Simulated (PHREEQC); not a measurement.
Make-up at 70 °C: 0.0315 mol/kgw CuSO4 and 0.045 mol/kgw FeCl3. Closed to the air; pH follows from the charge balance.

Equilibrium calculation in PHREEQC: ion-association model, phreeqc.dat.

Question: Give the saturation index SI = log(IAP/K) of Hematite (Fe2O3), Goethite (FeOOH), before anything precipitates. Which could form?

Answer: Hematite +12.30; Goethite +5.05. Supersaturated: Hematite, Goethite. (pH 2.08.)

At this temperature some constants are extrapolated from 25 °C, and those without enthalpy data are left unchanged.
